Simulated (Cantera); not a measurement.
What does this Cantera script print?

```python
import numpy as np
import cantera as ct

gas_names = """
    H HNO HNO2 HNO3 HO2 H2 H2O H2O2 N NH NH2 NH3 NH2OH NO NO2 NO3 N2 N2H2 N2H4 N2O O OH O2 O3 Ti TiO
    TiO2
""".split()
cond_names = """
    H2O(s) H2O(L) Ti(a) Ti(b) Ti(L) TiN(s) TiN(L) TiO(a) TiO(b) TiO(L) TiO2(ru) TiO2(L) Ti2O3(a)
    Ti2O3(b) Ti2O3(L) Ti3O5(a) Ti3O5(b) Ti3O5(L) Ti4O7(s) Ti4O7(L)
""".split()


# ... load() reads the species with a 1 bar reference pressure and builds the phases ...
atoms = {
    'Ti': {'Ti': 1},
    'H2O': {'H': 2, 'O': 1},
    'N2': {'N': 2},
}
top_T = {}  # K; cautious upper limits of use, not melting points


# ... equilibrate(T, P, feed) seeds the gas with the atoms and calls Mixture.equilibrate('TP', solver="vcs", rtol=1e-11, max_steps=5000) ...
results = []
T = 2175  # K
P = 29  # Pa
for m in [1.7, 3, 5.3, 9.5, 17, 30, 53, 94, 170, 300]:
    feed = {'Ti': 1, 'H2O': 0.28, 'N2': m}  # mol
    mix = equilibrate(T, P, feed)
    results.append((T, P, feed, dict(zip(mix.species_names, mix.species_moles))))

top = {s: max(r[3][s] / sum(r[3][g] for g in gas_names) for r in results) for s in gas_names}
cols = sorted((s for s in top if top[s] > 0.001), key=lambda s: -top[s])[:7]
seen = [c for c in cond_names if any(r[3].get(c, 0) > 1e-12 for r in results)]
print("log10 of partial pressures in bar; condensed amounts in mol")
print(f"{'n(N2)':>10s}" + "".join(f"{s[:9]:>10s}" for s in cols + seen))
for T, P, feed, n in results:
    ng = sum(n[g] for g in gas_names)
    print(f"{feed['N2']:10.4g}" + "".join(f"{np.log10(max(n[s] / ng * P / 1e5, 1e-99)):10.3f}" for s in cols)
          + "".join(f"{n.get(c, 0):10.4g}" for c in seen))
```

Result:

```
log10 of partial pressures in bar; condensed amounts in mol
     n(N2)        N2        H2         H       TiO        Ti    TiN(s)    TiO(L)
       1.7    -3.660    -4.501    -4.562    -5.071    -5.414    0.6964     0.227
         3    -3.615    -4.801    -4.712    -5.071    -5.436    0.6803     0.186
       5.3    -3.591    -5.114    -4.869    -5.071    -5.449    0.6519    0.1138
       9.5    -3.575    -5.454    -5.039    -5.096    -5.456    0.6003         0
        17    -3.562    -5.810    -5.216    -5.341    -5.463    0.5107         0
        30    -3.554    -6.186    -5.404    -5.583    -5.467    0.3563         0
        53    -3.549    -6.591    -5.607    -5.827    -5.469   0.08381         0
        94    -3.545    -7.020    -5.821    -6.071    -5.660         0         0
       170    -3.542    -7.487    -6.055    -6.326    -5.914         0         0
       300    -3.540    -7.952    -6.287    -6.571    -6.159         0         0
```

Cantera equilibrium calculation (NASA polynomials, part measured and part estimated; ideal gas, pure solids and liquids). Mutual solubility and eutectic melting of coexisting phases are not modelled. TiN, TiO: taken at fixed stoichiometry. Condensed phases not in the tables: solid solutions among these carbides, nitrides and lower oxides.
